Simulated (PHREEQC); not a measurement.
PHREEQC input (ion-association model, phreeqc.dat):

```
SOLUTION 1
  temp 25
  units mmol/kgw
  pH 7 charge
  C(4) 12
  K 13.5
  Na 11
  Cl 1.5
END
```

Output (species under 1e-10 mol/kgw left out):

```
Initial solution 1.

-----------------------------Solution composition------------------------------

	Elements           Molality       Moles

	C(4)              1.200e-02   1.200e-02
	Cl                1.500e-03   1.500e-03
	K                 1.350e-02   1.350e-02
	Na                1.100e-02   1.100e-02

----------------------------Description of solution----------------------------

                                       pH  =  10.829      Charge balance
                                       pe  =   4.000
    Specific Conductance (µS/cm,  25°C)  = 2717
                        Density (g/cm³)  =   0.99847
                               Volume (L)  =   1.00310
                        Activity of water  =   0.999
                 Ionic strength (mol/kgw)  =   3.285e-02
                       Mass of water (kg)  =   1.000e+00
                 Total alkalinity (eq/kg)  =   2.300e-02
                       Total CO2 (mol/kg)  =   1.200e-02
                       Temperature (°C)  =  25.00
                  Electrical balance (eq)  =  -4.602e-12
 Percent error, 100*(Cat-|An|)/(Cat+|An|)  =  -0.00
                               Iterations  =   8
                                  Total H  = 1.110151e+02
                                  Total O  = 5.554303e+01

----------------------------Distribution of species----------------------------

                                               Log       Log       Log    mole V
   Species          Molality    Activity  Molality  Activity     Gamma  cm³/mol

   OH-             8.141e-04   6.826e-04    -3.089    -3.166    -0.076     -3.93
   H2O             5.551e+01   9.994e-01     1.744    -0.000     0.000     18.07
C(4)          1.200e-02
   CO3-2           9.270e-03   4.867e-03    -2.033    -2.313    -0.280     -4.69
   HCO3-           1.807e-03   1.538e-03    -2.743    -2.813    -0.070     24.90
   NaCO3-          9.165e-04   7.743e-04    -3.038    -3.111    -0.073     -0.74
   NaHCO3          7.333e-06   7.388e-06    -5.135    -5.131     0.003      1.80
   CO2             5.088e-08   5.127e-08    -7.293    -7.290     0.003     34.43
Cl            1.500e-03
   Cl-             1.500e-03   1.261e-03    -2.824    -2.899    -0.075     18.21
K             1.350e-02
   K+              1.350e-02   1.133e-02    -1.870    -1.946    -0.076      9.13
Na            1.100e-02
   Na+             1.008e-02   8.543e-03    -1.997    -2.068    -0.072     -1.27
   NaCO3-          9.165e-04   7.743e-04    -3.038    -3.111    -0.073     -0.74
   NaHCO3          7.333e-06   7.388e-06    -5.135    -5.131     0.003      1.80

------------------------------Saturation indices-------------------------------

  Phase               SI** log IAP   log K(298 K,   1 atm)

  CO2(g)           -5.82     -7.29   -1.47  CO2
  H2(g)           -29.71    -32.81   -3.10  H2
  H2O(g)           -1.50     -0.00    1.50  H2O
  Halite           -6.54     -4.97    1.57  NaCl
  O2(g)           -23.87    -26.76   -2.89  O2
  Sylvite          -5.75     -4.85    0.90  KCl

**For a gas, SI = log10(fugacity). Fugacity = pressure * phi / 1 atm.
  For ideal gases, phi = 1.
```

Precipitation was switched off in this run. Rows of some solids may be left out of the saturation table. The pe isn't typed and stays at its default of 4, so the indices of metals, sulfur and redox gases mean little.
